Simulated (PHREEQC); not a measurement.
Part of a PHREEQC output (ion-association model, phreeqc.dat) (species under 1e-09 mol/kgw left out):

```
Initial solution 1.

-----------------------------Solution composition------------------------------

	Elements           Molality       Moles

	C(4)              2.141e-04   2.141e-04  Equilibrium with CO2(g)
	Cl                5.100e-03   5.100e-03
	K                 5.100e-03   5.100e-03
	S(6)              2.400e-02   2.400e-02

----------------------------Description of solution----------------------------

                                       pH  =   1.496      Charge balance
                                       pe  =   4.000
    Specific Conductance (µS/cm,  16°C)  = 11491
                        Density (g/cm³)  =   1.02338
                               Volume (L)  =   0.97984
                        Activity of water  =   0.999
                 Ionic strength (mol/kgw)  =   5.550e-02
                       Mass of water (kg)  =   1.000e+00
                 Total alkalinity (eq/kg)  =  -4.800e-02
                       Total CO2 (mol/kg)  =   2.141e-04
                       Temperature (°C)  =  16.00
                           Pressure (atm)  = 500.00
                  Electrical balance (eq)  =  -6.980e-11
 Percent error, 100*(Cat-|An|)/(Cat+|An|)  =  -0.00
                               Iterations  =  13
                                  Total H  = 1.110604e+02
                                  Total O  = 5.560264e+01

----------------------------Distribution of species----------------------------

                                               Log       Log       Log    mole V
   Species          Molality    Activity  Molality  Activity     Gamma  cm³/mol

   H+              3.734e-02   3.190e-02    -1.428    -1.496    -0.068      0.00
   H2O             5.551e+01   9.988e-01     1.744    -0.001     0.000     17.64
C(4)          2.141e-04
   CO2             2.141e-04   2.168e-04    -3.669    -3.664     0.006     33.86
   HCO3-           5.604e-09   4.643e-09    -8.252    -8.333    -0.082     24.58
Cl            5.100e-03
   Cl-             5.100e-03   4.150e-03    -2.292    -2.382    -0.089     18.29
K             5.100e-03
   K+              4.961e-03   4.030e-03    -2.304    -2.395    -0.090     10.39
   KSO4-           1.389e-04   1.151e-04    -3.857    -3.939    -0.082     33.29
S(6)          2.400e-02
   SO4-2           1.320e-02   6.084e-03    -1.879    -2.216    -0.336     11.42
   HSO4-           1.066e-02   8.757e-03    -1.972    -2.058    -0.085     38.94
   KSO4-           1.389e-04   1.151e-04    -3.857    -3.939    -0.082     33.29

------------------------------Saturation indices-------------------------------

  Phase               SI** log IAP   log K(289 K, 500 atm)

  CO2(g)           -2.00     -3.66   -1.66  CO2	 Pressure   0.0 atm, phi 1.000
  H2(g)           -11.03    -14.36   -3.34  H2
  H2O(g)           -1.58     -0.00    1.58  H2O
  O2(g)           -64.03    -67.12   -3.09  O2
  Sylvite          -5.71     -4.78    0.93  KCl

**For a gas, SI = log10(fugacity). Fugacity = pressure * phi / 1 atm.
  For ideal gases, phi = 1.
```

### Question
What share of the S does its main species hold, and what mean charge does dissolved S carry?

### Answer
SO4-2 holds 55 % of the S; over all its species the charge per S is -1.55.

No solid was allowed to form. Under pressure, the constants of complexes without a molar volume in the database are unreliable. Rows of some solids may be left out of the saturation table. The pe isn't typed and stays at its default of 4, so the indices of metals, sulfur and redox gases mean little. Solids whose constants lack an enthalpy keep their 25 °C log K in the table. Solids without a molar volume get a wrong pressure term in the table.
